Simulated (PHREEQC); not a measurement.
PHREEQC input (ion-association model, phreeqc.dat):

```
SOLUTION 1
  temp 20
  units mol/kgw
  pH 7 charge
  Cl 0.93
  Li 0.93
  S(6) 0.16
  K 0.32
END
```

Output (species under 1e-12 mol/kgw left out):

```
Initial solution 1.

-----------------------------Solution composition------------------------------

	Elements           Molality       Moles

	Cl                9.300e-01   9.300e-01
	K                 3.200e-01   3.200e-01
	Li                9.300e-01   9.300e-01
	S(6)              1.600e-01   1.600e-01

----------------------------Description of solution----------------------------

                                       pH  =   7.178      Charge balance
                                       pe  =   4.000
    Specific Conductance (µS/cm,  20°C)  = 72787
                        Density (g/cm³)  =   1.04202
                               Volume (L)  =   1.02426
                        Activity of water  =   0.961
                 Ionic strength (mol/kgw)  =   1.266e+00
                       Mass of water (kg)  =   1.000e+00
                 Total alkalinity (eq/kg)  =  -3.051e-15
                       Temperature (°C)  =  20.00
                  Electrical balance (eq)  =   1.784e-09
 Percent error, 100*(Cat-|An|)/(Cat+|An|)  =   0.00
                               Iterations  =   4
                                  Total H  = 1.110124e+02
                                  Total O  = 5.614622e+01

----------------------------Distribution of species----------------------------

                                               Log       Log       Log    mole V
   Species          Molality    Activity  Molality  Activity     Gamma  cm³/mol

   OH-             1.756e-07   9.911e-08    -6.755    -7.004    -0.248     -1.96
   H+              8.995e-08   6.641e-08    -7.046    -7.178    -0.132      0.00
   H2O             5.551e+01   9.614e-01     1.744    -0.017     0.000     18.05
Cl            9.300e-01
   Cl-             9.300e-01   5.580e-01    -0.032    -0.253    -0.222     18.87
K             3.200e-01
   K+              2.983e-01   1.759e-01    -0.525    -0.755    -0.229      9.83
   KSO4-           2.173e-02   1.402e-02    -1.663    -1.853    -0.190     34.95
Li            9.300e-01
   Li+             8.798e-01   5.851e-01    -0.056    -0.233    -0.177     -0.38
   LiSO4-          5.022e-02   3.168e-02    -1.299    -1.499    -0.200     (0)
S(6)          1.600e-01
   SO4-2           8.804e-02   1.240e-02    -1.055    -1.906    -0.851     17.74
   LiSO4-          5.022e-02   3.168e-02    -1.299    -1.499    -0.200     (0)
   KSO4-           2.173e-02   1.402e-02    -1.663    -1.853    -0.190     34.95
   HSO4-           8.567e-08   7.197e-08    -7.067    -7.143    -0.076     40.80

------------------------------Saturation indices-------------------------------

  Phase               SI** log IAP   log K(293 K,   1 atm)

  H2(g)           -22.40    -25.48   -3.09  H2
  H2O(g)           -1.65     -0.02    1.63  H2O
  O2(g)           -40.23    -43.09   -2.85  O2
  Sylvite          -1.88     -1.01    0.87  KCl

**For a gas, SI = log10(fugacity). Fugacity = pressure * phi / 1 atm.
  For ideal gases, phi = 1.
```

No solid was allowed to form. The ionic strength is past about 0.7 mol/kgw, beyond the range of this activity model, so the values are rough. Rows of some solids may be left out of the saturation table. The pe isn't typed and stays at its default of 4, so the indices of metals, sulfur and redox gases mean little. The printed conductance leaves out ions that have no diffusion coefficient in the database.
